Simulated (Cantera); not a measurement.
Charge: 1 mol SiH₄, 1.8 mol CO₂, a varied amount of H₂, equilibrated at 0.000180 bar.

Cantera equilibrium calculation (NASA polynomials, part measured and part estimated; ideal gas, pure solids and liquids). Candidate condensed phases: C, C₆H₆, C₇H₈, C₈H₁₈, H₂O, Si, SiC, SiO₂; 123 gas species. Mutual solubility and eutectic melting of coexisting phases are not modelled. The tables hold silica as quartz up to 1696 K and as liquid above; real silica turns to tridymite and cristobalite and melts near 1996 K. Rates play no part.

### Question
What condenses at these points (T in K, n(H₂) in mol): (1098, 22); (1398, 11); (1248, 22); (1398, 18); (1248, 4.5); (873, 16)?

### Answer
```tsv
T (K)	n(H₂) in mol	condensed phases	Si condensed (%)
1098	22	C + SiO₂	100.0
1398	11	SiO₂	80.0
1248	22	SiC + SiO₂	96.7
1398	18	SiO₂	79.9
1248	4.5	SiC + SiO₂	99.3
873	16	C + SiO₂	100.0
```
